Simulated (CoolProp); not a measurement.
A single-stage vapour-compression cycle with the fluid: evaporating at 221.15 K (dew point), condensing at 282.15 K (bubble point), superheat 8 K, subcooling 2 K, compressor efficiency 0.8, no pressure losses. The same conditions are run with several fluids, on thermodynamics alone (safety and materials aside).

Values from CoolProp's reference Helmholtz-energy equation of state of each fluid (R1234yf: Lemmon 2022; R13: Platzer 1990; R404A: Lemmon 2003; vinyl chloride: Thol 2022; isobutane: Bücker 2006). The equations of Platzer and Polt are older, rougher fits. Blends and air are pseudo-pure fits.

Problem. Rank R1234yf, R13, R404A, vinyl chloride, isobutane by cooling COP, highest first.

Solution. vinyl chloride (2.33), isobutane (2.31), R1234yf (2.19), R404A (2.12), R13 (1.79)

```tsv
fluid	pressure ratio	discharge temperature (K)	refrigerating effect (kJ/kg)	volumetric capacity (kJ/m³)
R1234yf	12.7	305.3	125	255
R13	6.35	318.2	74.1	1730
R404A	11.0	316.5	133	513
vinyl chloride	15.5	382.2	304	154
isobutane	14.2	312.1	281	129
```
